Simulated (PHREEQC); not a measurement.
Predominance of As at 10 °C: total As 4e-08 mol/kgw, Br 0.012, in an inert sodium salt; pH is set by adding NaOH or an inert acid, and the ionic strength runs from 0.046 to 0.17 mol/kgw over the map. No CO2 enters from the air. The second axis is pe, inside the stability field of water, with full redox equilibrium. The run lets Arsenolite, As_native precipitate or redissolve, and no other solid.  Each point names the form that holds most of the As.

Equilibrium calculation in PHREEQC: ion-association model, wateq4f.dat.

Which form predominates at each of these points? (1) pH 4, pe 14 (Eh 0.79 V); (2) pH 10, pe -1 (Eh -0.06 V); (3) pH 13, pe -7 (Eh -0.39 V); (4) pH 13, pe -2.5 (Eh -0.14 V); (5) pH 5, pe -1 (Eh -0.06 V).

(1) H2AsO4-; (2) HAsO4-2; (3) AsO4-3; (4) AsO4-3; (5) H3AsO3 (aq).

Phases and species missing from the database can't appear, and slow reactions may keep a real system off this map. Constants without temperature data keep their 25 °C values here. Bromine and chlorine redox is not in the database.
